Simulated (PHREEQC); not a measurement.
Part of a PHREEQC output (ion-association model, wateq4f.dat) (species under 1e-09 mol/kgw left out):

```
Initial solution 1.

-----------------------------Solution composition------------------------------

	Elements           Molality       Moles

	C(4)              5.600e-04   5.600e-04
	K                 1.224e-03   1.224e-03
	Li                1.600e-02   1.600e-02
	Si                5.200e-05   5.200e-05

----------------------------Description of solution----------------------------

                                       pH  =  11.295      Charge balance
                                       pe  =   4.000
                        Activity of water  =   0.999
                 Ionic strength (mol/kgw)  =   1.776e-02
                       Mass of water (kg)  =   1.000e+00
                 Total alkalinity (eq/kg)  =   1.722e-02
                       Total CO2 (mol/kg)  =   5.600e-04
                       Temperature (°C)  =  55.00
                  Electrical balance (eq)  =   1.041e-17
 Percent error, 100*(Cat-|An|)/(Cat+|An|)  =   0.00
                               Iterations  =   9
                                  Total H  = 1.110287e+02
                                  Total O  = 5.552418e+01

----------------------------Distribution of species----------------------------

                                               Log       Log       Log    mole V
   Species          Molality    Activity  Molality  Activity     Gamma  cm³/mol

   OH-             1.607e-02   1.393e-02    -1.794    -1.856    -0.062     (0)
   H2O             5.551e+01   9.994e-01     1.744    -0.000     0.000     18.28
C(4)          5.600e-04
   CO3-2           5.340e-04   3.128e-04    -3.272    -3.505    -0.232     (0)
   HCO3-           2.604e-05   2.278e-05    -4.584    -4.642    -0.058     (0)
K             1.224e-03
   K+              1.224e-03   1.061e-03    -2.912    -2.974    -0.062     (0)
Li            1.600e-02
   Li+             1.600e-02   1.404e-02    -1.796    -1.853    -0.057     (0)
Si            5.200e-05
   H3SiO4-         4.665e-05   4.053e-05    -4.331    -4.392    -0.061     (0)
   H2SiO4-2        4.765e-06   2.791e-06    -5.322    -5.554    -0.232     (0)
   H4SiO4          5.834e-07   5.858e-07    -6.234    -6.232     0.002     (0)

------------------------------Saturation indices-------------------------------

  Phase               SI** log IAP   log K(328 K,   1 atm)

  Chalcedony       -3.00     -6.23   -3.23  SiO2
  CO2(g)           -7.90     -9.65   -1.75  CO2
  Cristobalite     -3.01     -6.23   -3.22  SiO2
  H2(g)           -30.59    -33.86   -3.27  H2
  H2O(g)           -0.81     -0.00    0.80  H2O
  O2(g)           -12.82    -15.87   -3.05  O2
  Quartz           -2.65     -6.23   -3.58  SiO2
  Silicagel        -3.51     -6.23   -2.72  SiO2
  SiO2(a)          -3.74     -6.23   -2.49  SiO2

**For a gas, SI = log10(fugacity). Fugacity = pressure * phi / 1 atm.
  For ideal gases, phi = 1.
```

### Question
What share of the Si does its main species hold, and what mean charge does dissolved Si carry?

### Answer
H3SiO4- holds 90 % of the Si; over all its species the charge per Si is -1.08.

No solid was allowed to form. Constants without temperature data keep their 25 °C values here. Rows of some solids may be left out of the saturation table. The pe isn't typed and stays at its default of 4, so the indices of metals, sulfur and redox gases mean little. Solids whose constants lack an enthalpy keep their 25 °C log K in the table.
